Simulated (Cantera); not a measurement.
Mixture: C₂H₄ : O₂ : N₂ = 1 : 3 : 11.3 (molar parts), at 100000 Pa, adiabatic and at constant pressure. Ignition delay is the time to a rise of 400 K.

Detailed kinetics in Cantera: GRI-Mech 3.0 (53 species, 325 reactions). GRI-Mech 3.0 was tuned for natural gas; its chemistry of ethylene as a main component is partial and can be far from experiment.

### Question
Predict: delay at 1375 K; delay at 1450 K; delay at 1525 K; delay at 1600 K; delay at 1675 K; apparent activation energy between 1525 and 1675 K.

### Answer
| Property | Result |
|---|---|
| delay at 1375 K | 60.9 µs |
| delay at 1450 K | 40.5 µs |
| delay at 1525 K | 29.2 µs |
| delay at 1600 K | 22.1 µs |
| delay at 1675 K | 17.3 µs |
| apparent activation energy between 1525 and 1675 K | 74 kJ/mol |
